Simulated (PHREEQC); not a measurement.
Part of a PHREEQC output (ion-association model, wateq4f.dat) (species under 1e-09 mol/kgw left out):

```
Initial solution 1.

-----------------------------Solution composition------------------------------

	Elements           Molality       Moles

	F                 2.250e-02   2.250e-02
	N(-3)             7.500e-04   7.500e-04
	Si                8.300e-07   8.300e-07

----------------------------Description of solution----------------------------

                                       pH  =   2.505      Charge balance
                                       pe  =   4.000
                        Activity of water  =   1.000
                 Ionic strength (mol/kgw)  =   4.078e-03
                       Mass of water (kg)  =   1.000e+00
                 Total alkalinity (eq/kg)  =  -2.175e-02
                       Temperature (°C)  =  25.00
                  Electrical balance (eq)  =   4.661e-19
 Percent error, 100*(Cat-|An|)/(Cat+|An|)  =   0.00
                               Iterations  =  10
                                  Total H  = 1.110372e+02
                                  Total O  = 5.550622e+01

----------------------------Distribution of species----------------------------

                                               Log       Log       Log    mole V
   Species          Molality    Activity  Molality  Activity     Gamma  cm³/mol

   H+              3.327e-03   3.124e-03    -2.478    -2.505    -0.027      0.00
   H2O             5.551e+01   9.996e-01     1.744    -0.000     0.000     18.07
F             2.250e-02
   HF              1.672e-02   1.673e-02    -1.777    -1.776     0.000     (0)
   F-              3.830e-03   3.571e-03    -2.417    -2.447    -0.030     (0)
   H2F2            7.288e-04   7.295e-04    -3.137    -3.137     0.000     (0)
   HF2-            2.459e-04   2.293e-04    -3.609    -3.640    -0.030     (0)
   SiF6-2          8.300e-07   6.327e-07    -6.081    -6.199    -0.118     (0)
N(-3)         7.500e-04
   NH4+            7.500e-04   7.000e-04    -3.125    -3.155    -0.030     (0)
Si            8.300e-07
   SiF6-2          8.300e-07   6.327e-07    -6.081    -6.199    -0.118     (0)

------------------------------Saturation indices-------------------------------

  Phase               SI** log IAP   log K(298 K,   1 atm)

  Chalcedony       -8.12    -11.67   -3.55  SiO2
  Cristobalite     -8.09    -11.67   -3.59  SiO2
  H2(g)           -13.01    -16.16   -3.15  H2
  H2O(g)           -1.51     -0.00    1.51  H2O
  NH3(g)          -11.66     -9.89    1.77  NH3
  O2(g)           -57.17    -60.06   -2.89  O2
  Quartz           -7.69    -11.67   -3.98  SiO2
  Silicagel        -8.66    -11.67   -3.02  SiO2
  SiO2(a)          -8.96    -11.67   -2.71  SiO2

**For a gas, SI = log10(fugacity). Fugacity = pressure * phi / 1 atm.
  For ideal gases, phi = 1.
```

Question: What share of the F does its main species hold, and what mean charge does dissolved F carry?

Answer: HF holds 74 % of the F; over all its species the charge per F is -0.18.

This is a speciation only: nothing precipitates in the calculation. wateq4f.dat counts part of the HF as a dimer, H2F2, which phreeqc.dat doesn't know; its constant is uncertain. SiF6-2 is the database's only silicon fluoride. Rows of some solids may be left out of the saturation table. The pe isn't typed and stays at its default of 4, so the indices of metals, sulfur and redox gases mean little.
